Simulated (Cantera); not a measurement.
What does this Cantera script print?

```python
import numpy as np
import cantera as ct

gas_names = """
    SiCL4 O2 SiO CL2 O Si SiCL2 O3
""".split()
cond_names = """
    SiO2(Lqz) SiO2(hqz) SiO2(L)
""".split()


# ... load() reads the species with a 1 bar reference pressure and builds the phases ...
species = {s.name: s for s in load("nasa_gas.yaml", gas_names) + load("nasa_condensed.yaml", cond_names)}
# Each term lists the table entries of one substance; the one whose range holds T is used.
reactions = {
    '2 SiCl4(g) + O2(g) = 2 SiO(g) + 4 Cl2(g)':
        [(-2, ['SiCL4']), (-1, ['O2']), (2, ['SiO']), (4, ['CL2'])],
    '2 O(g) + Si(g) = SiO2':
        [(-2, ['O']), (-1, ['Si']), (1, ['SiO2(Lqz)', 'SiO2(hqz)', 'SiO2(L)'])],
    '2 Cl2(g) + 2 SiO(g) = O2(g) + 2 SiCl2(g)':
        [(-2, ['CL2']), (-2, ['SiO']), (1, ['O2']), (2, ['SiCL2'])],
    '3 SiO2 + 3 Cl2(g) = 2 O3(g) + 3 SiCl2(g)':
        [(-3, ['SiO2(Lqz)', 'SiO2(hqz)', 'SiO2(L)']), (-3, ['CL2']), (2, ['O3']), (3, ['SiCL2'])],
}


def pick(names, T):
    return next(species[n] for n in names if species[n].thermo.min_temp <= T <= species[n].thermo.max_temp)


results = []
for label, terms in reactions.items():
    print(label)
    print("     T/K   dH/kJ  dS/(J/K)   dG/kJ   log10 K")
    for T in [2123, 2148, 2173, 2198, 2223, 2248, 2273, 2298, 2323, 2348]:
        used = [(nu, pick(names, T)) for nu, names in terms]
        dH = sum(nu * s.thermo.h(T) for nu, s in used) / 1e6
        dS = sum(nu * s.thermo.s(T) for nu, s in used) / 1e3
        dG = dH - T * dS / 1e3
        logK = -dG * 1e6 / (ct.gas_constant * T * np.log(10))
        results.append((label, T, dH, dS, dG, logK, [s.name for _, s in used]))
        print(f"{T:8g} {dH:8.1f} {dS:8.1f} {dG:8.1f} {logK:8.2f}")
```

Result:

```
2 SiCl4(g) + O2(g) = 2 SiO(g) + 4 Cl2(g)
     T/K   dH/kJ  dS/(J/K)   dG/kJ   log10 K
    2123   1079.4    401.9    226.2    -5.57
    2148   1078.8    401.6    216.2    -5.26
    2173   1078.2    401.3    206.1    -4.95
    2198   1077.6    401.1    196.1    -4.66
    2223   1077.1    400.8    186.1    -4.37
    2248   1076.5    400.6    176.0    -4.09
    2273   1075.9    400.3    166.0    -3.82
    2298   1075.4    400.1    156.0    -3.55
    2323   1074.8    399.8    146.0    -3.28
    2348   1074.3    399.6    136.0    -3.03
2 O(g) + Si(g) = SiO2
     T/K   dH/kJ  dS/(J/K)   dG/kJ   log10 K
    2123  -1834.6   -436.9   -907.0    22.32
    2148  -1834.1   -436.7   -896.1    21.79
    2173  -1833.5   -436.4   -885.2    21.28
    2198  -1833.0   -436.2   -874.2    20.78
    2223  -1832.4   -435.9   -863.3    20.29
    2248  -1831.9   -435.7   -852.5    19.81
    2273  -1831.3   -435.4   -841.6    19.34
    2298  -1830.8   -435.2   -830.7    18.88
    2323  -1830.2   -435.0   -819.8    18.43
    2348  -1829.7   -434.7   -808.9    18.00
2 Cl2(g) + 2 SiO(g) = O2(g) + 2 SiCl2(g)
     T/K   dH/kJ  dS/(J/K)   dG/kJ   log10 K
    2123   -130.0    -93.8     69.2    -1.70
    2148   -130.0    -93.8     71.5    -1.74
    2173   -129.9    -93.8     73.8    -1.77
    2198   -129.9    -93.8     76.2    -1.81
    2223   -129.8    -93.7     78.5    -1.85
    2248   -129.8    -93.7     80.9    -1.88
    2273   -129.8    -93.7     83.2    -1.91
    2298   -129.7    -93.7     85.6    -1.94
    2323   -129.7    -93.7     87.9    -1.98
    2348   -129.7    -93.7     90.2    -2.01
3 SiO2 + 3 Cl2(g) = 2 O3(g) + 3 SiCl2(g)
     T/K   dH/kJ  dS/(J/K)   dG/kJ   log10 K
    2123   2405.5    441.3   1468.6   -36.13
    2148   2404.1    440.7   1457.5   -35.44
    2173   2402.7    440.0   1446.5   -34.77
    2198   2401.3    439.4   1435.5   -34.11
    2223   2400.0    438.8   1424.6   -33.47
    2248   2398.7    438.2   1413.6   -32.85
    2273   2397.4    437.7   1402.6   -32.23
    2298   2396.2    437.1   1391.7   -31.63
    2323   2395.0    436.6   1380.8   -31.05
    2348   2393.8    436.1   1369.9   -30.47
```

Source: NASA polynomial tables (part measured, part estimated), evaluated in Cantera. The tables hold silica as quartz up to 1696 K and as liquid above; real silica melts near 1996 K as cristobalite. Condensed species are held in their standard states even where they would react or evaporate.
